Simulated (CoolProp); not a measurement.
A single-stage vapour-compression cycle with isopentane: evaporating at 319.15 K (dew point), condensing at 346.15 K (bubble point), superheat 10 K, subcooling 8 K, compressor efficiency 0.75, no pressure losses. Each further row changes one setting.

Computed with CoolProp (reference Helmholtz-energy equation of state, Lemmon 2006). It is a short technical equation, of lower accuracy than the large ones.

```tsv
case	cooling COP	pressure ratio	discharge temperature (K)	refrigerating effect (kJ/kg)	volumetric capacity (kJ/m³)
as stated	8.44	2.11	352.0	301	1540
evaporating temperature 324.15 K	10.8	1.82	352.6	309	1820
condensing temperature 341.15 K	10.6	1.86	348.0	313	1600
subcooling 13 K	8.79	2.11	352.0	313	1600
superheat 20 K	8.63	2.11	361.9	319	1570
compressor efficiency 0.65	7.31	2.11	354.7	301	1540
```
